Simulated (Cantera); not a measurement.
A Cantera script and what it prints.

```python
import numpy as np
import cantera as ct

gas_names = """
    C CH CH2 CH3 CH2OH CH3O CH4 CH3OH CN CO CO2 COOH C2 C2H CHCO,ketyl C2H2,acetylene C2H2,vinylidene
    CH2CO,ketene C2H3,vinyl CH3CN CH3CO,acetyl C2H4 C2H4O,ethylen CH3CHO,ethanal CH3COOH (HCOOH)2 C2H5
    C2H6 CH3OCH3 C2H5OH CCN CNC C2N2 C2O C3 C3H3,propargyl C3H4,allene C3H4,propyne C3H4,cyclo-
    C3H5,allyl C3H6,propylene C3H6,cyclo- C3H6O C3H7,n-propyl C3H7,i-propyl C3H8 C3H8O,1propanol
    C3H8O,2propanol C3O2 C4 C4H2 C4H4,1,3-cyclo- C4H6,butadiene C4H6,2-butyne C4H6,cyclo- C4H8,1-butene
    C4H8,cis2-buten C4H8,tr2-butene C4H8,isobutene C4H8,cyclo- (CH3COOH)2 C4H9,n-butyl C4H9,i-butyl
    C4H9,s-butyl C4H9,t-butyl C4H10,isobutane C4H10,n-butane C4N2 C5 C5H6,1,3cyclo- C5H8,cyclo-
    C5H10,1-pentene C5H10,cyclo- C5H11,pentyl C5H11,t-pentyl C5H12,n-pentane C5H12,i-pentane
    CH3C(CH3)2CH3 C6H2 C6H5,phenyl C6H5O,phenoxy C6H6 C6H5OH,phenol C6H10,cyclo- C6H12,1-hexene
    C6H12,cyclo- C6H13,n-hexyl C7H7,benzyl C7H8 C7H8O,cresol C7H14,1-heptene C7H15,n-heptyl
    C7H16,n-heptane C8H8,styrene C8H10,ethylbenz C8H16,1-octene C8H17,n-octyl C8H18,isooctane
    C8H18,n-octane C9H19,n-nonyl C10H8,naphthale C10H21,n-decyl C12H9,o-bipheny C12H10,bipheny H HCN HCO
    HCCN HNC HNCO HNO HNO2 HNO3 HO2 H2 HCHO,formaldehy HCOOH H2O H2O2 N NCO NH NH2 NH3 NH2OH NO NO2 NO3
    N2 N2H2 N2H4 N2O O OH O2 O3 Si SiC SiC2 SiC4H12 SiH SiH2 SiH3 SiH4 SiN SiO SiO2 Si2 Si2C Si2N Si3
""".split()
cond_names = """
    C(gr) C6H6(L) C7H8(L) C8H18(L),n-octa H2O(s) H2O(L) Si(cr) Si(L) SiC(b) SiO2(Lqz) SiO2(hqz) SiO2(L)
    Si2N2O(s) Si3N4(a)
""".split()


def load(file, names, dense=False):
    # The tables refer to 1 bar. Condensed volumes are neglected.
    table = {s.name: s for s in ct.Species.list_from_file(file)}
    out = []
    for n in names:
        d = dict(table[n].input_data)
        d["thermo"] = dict(d["thermo"], **{"reference-pressure": 1e5})
        if dense:
            d["equation-of-state"] = {"model": "constant-volume", "density": "1e6 g/cm^3"}
        out.append(ct.Species.from_dict(d))
    return out


gas = ct.Solution(thermo="ideal-gas", species=load("nasa_gas.yaml", gas_names))
cond = {s.name: ct.Solution(thermo="fixed-stoichiometry", species=[s], name=s.name)
        for s in load("nasa_condensed.yaml", cond_names, dense=True)}
atoms = {
    'Si3N4': {'Si': 3, 'N': 4},
    'CO2': {'C': 1, 'O': 2},
    'H2': {'H': 2},
    'N2O': {'N': 2, 'O': 1},
}
top_T = {'C(gr)': 4500, 'SiC(b)': 3050, 'Si2N2O(s)': 2100, 'Si3N4(a)': 2400}  # K; cautious upper limits of use, not melting points


def equilibrate(T, P, feed):
    n = {}
    for name, mol in feed.items():
        for a, k in atoms[name].items():
            n[a] = n.get(a, 0.0) + k * mol
    gas.TPX = T, P, n
    mass = sum(n.values()) * gas.mean_molecular_weight
    gas.equilibrate("TP")
    valid = [c for c in cond.values() if c.min_temp <= T <= top_T.get(c.name, c.max_temp)]
    mix = ct.Mixture([(gas, mass / gas.mean_molecular_weight)] + [(c, 0.0) for c in valid])
    mix.T, mix.P = T, P
    mix.equilibrate("TP", solver="vcs", rtol=1e-11, max_steps=5000)
    return mix


results = []
feed = {'Si3N4': 1, 'CO2': 1.1, 'H2': 440, 'N2O': 2.9}  # mol
for P in [0.1, 0.6, 3.6, 22, 130, 770, 4600, 28000, 170000, 1000000]:
    for T in [1148, 1198, 1248, 1298, 1348, 1398, 1448, 1498, 1548, 1598, 1648, 1698, 1748]:
        mix = equilibrate(T, P, feed)
        results.append((T, P, feed, dict(zip(mix.species_names, mix.species_moles))))

for T, P, feed, n in results:
    print(f"{T:7g} {P:10.4g}  " + (" + ".join(c for c in cond_names if n.get(c, 0) > 1e-12) or "gas only"))
```

It prints:

```
   1148        0.1  SiO2(hqz) + Si2N2O(s)
   1198        0.1  SiO2(hqz)
   1248        0.1  SiO2(hqz)
   1298        0.1  SiO2(hqz)
   1348        0.1  SiO2(hqz)
   1398        0.1  gas only
   1448        0.1  gas only
   1498        0.1  gas only
   1548        0.1  gas only
   1598        0.1  gas only
   1648        0.1  gas only
   1698        0.1  gas only
   1748        0.1  gas only
   1148        0.6  SiO2(hqz) + Si2N2O(s)
   1198        0.6  SiO2(hqz) + Si2N2O(s)
   1248        0.6  SiO2(hqz)
   1298        0.6  SiO2(hqz)
   1348        0.6  SiO2(hqz)
   1398        0.6  SiO2(hqz)
   1448        0.6  gas only
   1498        0.6  gas only
   1548        0.6  gas only
   1598        0.6  gas only
   1648        0.6  gas only
   1698        0.6  gas only
   1748        0.6  gas only
   1148        3.6  SiO2(hqz) + Si2N2O(s)
   1198        3.6  SiO2(hqz) + Si2N2O(s)
   1248        3.6  SiO2(hqz) + Si2N2O(s)
   1298        3.6  SiO2(hqz)
   1348        3.6  SiO2(hqz)
   1398        3.6  SiO2(hqz)
   1448        3.6  SiO2(hqz)
   1498        3.6  gas only
   1548        3.6  gas only
   1598        3.6  gas only
   1648        3.6  gas only
   1698        3.6  gas only
   1748        3.6  gas only
   1148         22  SiO2(hqz) + Si2N2O(s)
   1198         22  SiO2(hqz) + Si2N2O(s)
   1248         22  SiO2(hqz) + Si2N2O(s)
   1298         22  SiO2(hqz) + Si2N2O(s)
   1348         22  SiO2(hqz)
   1398         22  SiO2(hqz)
   1448         22  SiO2(hqz)
   1498         22  SiO2(hqz)
   1548         22  gas only
   1598         22  gas only
   1648         22  gas only
   1698         22  gas only
   1748         22  gas only
   1148        130  SiO2(hqz) + Si2N2O(s)
   1198        130  SiO2(hqz) + Si2N2O(s)
   1248        130  SiO2(hqz) + Si2N2O(s)
   1298        130  SiO2(hqz) + Si2N2O(s)
   1348        130  SiO2(hqz) + Si2N2O(s)
   1398        130  SiO2(hqz) + Si2N2O(s)
   1448        130  SiO2(hqz)
   1498        130  SiO2(hqz)
   1548        130  SiO2(hqz)
   1598        130  gas only
   1648        130  gas only
   1698        130  gas only
   1748        130  gas only
   1148        770  SiO2(hqz) + Si2N2O(s)
   1198        770  SiO2(hqz) + Si2N2O(s)
   1248        770  SiO2(hqz) + Si2N2O(s)
   1298        770  SiO2(hqz) + Si2N2O(s)
   1348        770  SiO2(hqz) + Si2N2O(s)
   1398        770  SiO2(hqz) + Si2N2O(s)
   1448        770  SiO2(hqz) + Si2N2O(s)
   1498        770  SiO2(hqz)
   1548        770  SiO2(hqz)
   1598        770  SiO2(hqz)
   1648        770  SiO2(hqz)
   1698        770  gas only
   1748        770  gas only
   1148       4600  SiO2(hqz) + Si2N2O(s)
   1198       4600  SiO2(hqz) + Si2N2O(s)
   1248       4600  SiO2(hqz) + Si2N2O(s)
   1298       4600  SiO2(hqz) + Si2N2O(s)
   1348       4600  SiO2(hqz) + Si2N2O(s)
   1398       4600  SiO2(hqz) + Si2N2O(s)
   1448       4600  SiO2(hqz) + Si2N2O(s)
   1498       4600  SiO2(hqz) + Si2N2O(s)
   1548       4600  SiO2(hqz) + Si2N2O(s)
   1598       4600  SiO2(hqz)
   1648       4600  SiO2(hqz)
   1698       4600  SiO2(L)
   1748       4600  gas only
   1148    2.8e+04  SiO2(hqz) + Si2N2O(s)
   1198    2.8e+04  SiO2(hqz) + Si2N2O(s)
   1248    2.8e+04  SiO2(hqz) + Si2N2O(s)
   1298    2.8e+04  SiO2(hqz) + Si2N2O(s)
   1348    2.8e+04  SiO2(hqz) + Si2N2O(s)
   1398    2.8e+04  SiO2(hqz) + Si2N2O(s)
   1448    2.8e+04  SiO2(hqz) + Si2N2O(s)
   1498    2.8e+04  SiO2(hqz) + Si2N2O(s)
   1548    2.8e+04  SiO2(hqz) + Si2N2O(s)
   1598    2.8e+04  SiO2(hqz) + Si2N2O(s)
   1648    2.8e+04  SiO2(hqz) + Si2N2O(s)
   1698    2.8e+04  SiO2(L)
   1748    2.8e+04  SiO2(L)
   1148    1.7e+05  SiO2(hqz) + Si2N2O(s)
   1198    1.7e+05  SiO2(hqz) + Si2N2O(s)
   1248    1.7e+05  SiO2(hqz) + Si2N2O(s)
   1298    1.7e+05  SiO2(hqz) + Si2N2O(s)
   1348    1.7e+05  SiO2(hqz) + Si2N2O(s)
   1398    1.7e+05  SiO2(hqz) + Si2N2O(s)
   1448    1.7e+05  SiO2(hqz) + Si2N2O(s)
   1498    1.7e+05  SiO2(hqz) + Si2N2O(s)
   1548    1.7e+05  SiO2(hqz) + Si2N2O(s)
   1598    1.7e+05  SiO2(hqz) + Si2N2O(s)
   1648    1.7e+05  SiO2(hqz) + Si2N2O(s)
   1698    1.7e+05  SiO2(L) + Si2N2O(s)
   1748    1.7e+05  SiO2(L) + Si2N2O(s)
   1148      1e+06  SiO2(hqz) + Si2N2O(s)
   1198      1e+06  SiO2(hqz) + Si2N2O(s)
   1248      1e+06  SiO2(hqz) + Si2N2O(s)
   1298      1e+06  SiO2(hqz) + Si2N2O(s)
   1348      1e+06  SiO2(hqz) + Si2N2O(s)
   1398      1e+06  SiO2(hqz) + Si2N2O(s)
   1448      1e+06  SiO2(hqz) + Si2N2O(s)
   1498      1e+06  SiO2(hqz) + Si2N2O(s)
   1548      1e+06  SiO2(hqz) + Si2N2O(s)
   1598      1e+06  SiO2(hqz) + Si2N2O(s)
   1648      1e+06  SiO2(hqz) + Si2N2O(s)
   1698      1e+06  SiO2(L) + Si2N2O(s)
   1748      1e+06  SiO2(L) + Si2N2O(s)
```

Equilibrium computed with Cantera from the NASA thermochemical tables; the gas is ideal and each condensed phase is pure. Mutual solubility and eutectic melting of coexisting phases are not modelled. The tables hold silica as quartz up to 1696 K and as liquid above; real silica turns to tridymite and cristobalite and melts near 1996 K.
